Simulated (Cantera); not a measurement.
Cu₂O + C + N₂ + CO (carbothermic reduction)

Input: 1 mol Cu₂O, 0.78 mol C, 10 mol N₂, 2.6 mol CO, held at 2.20 mbar.

These are equilibrium values from Cantera (NASA tables, ideal gas, pure condensed phases), not measurements of a reactor. Candidate condensed phases: C, Cu, CuO, Cu₂O; 27 gas species. Kinetics and transport are ignored.

```tsv
T (K)	x N₂	x CO	x Cu	x CO₂	x O	x NO	x O₂	x Cu₂	n Cu(s)	n Cu(l)
1348	0.747	0.236	0.000213	0.0164	4.99e-12	6.52e-10	<1e-12	2.74e-8	2.00	0
1498	0.745	0.235	0.00361	0.0164	5.93e-10	1.81e-8	4.97e-11	1.40e-6	0	1.95
1648	0.721	0.228	0.0359	0.0159	2.95e-8	2.69e-7	2.98e-9	3.33e-5	0	1.50
1798	0.650	0.205	0.130	0.0143	7.61e-7	2.45e-6	8.94e-8	0.000133	0	0
1948	0.650	0.205	0.130	0.0143	1.19e-5	1.64e-5	1.57e-6	4.88e-5	0	0
2098	0.650	0.206	0.130	0.0141	0.000123	8.25e-5	1.77e-5	2.06e-5	0	0
2248	0.649	0.207	0.130	0.0129	0.000859	0.000308	0.000122	9.68e-6	0	0
2398	0.647	0.210	0.129	0.00916	0.00357	0.000737	0.000382	4.97e-6	0	0
2548	0.644	0.213	0.129	0.00434	0.00798	0.00101	0.000420	2.74e-6	0	0
```
x: gas mole fraction; n: condensed amount in mol.

At 1348 K the condensed part is Cu(s). From 1498 K to 1648 K the condensed part is Cu(l). From 1798 K to 2548 K nothing is condensed. The main Cu-bearing gas is Cu throughout.
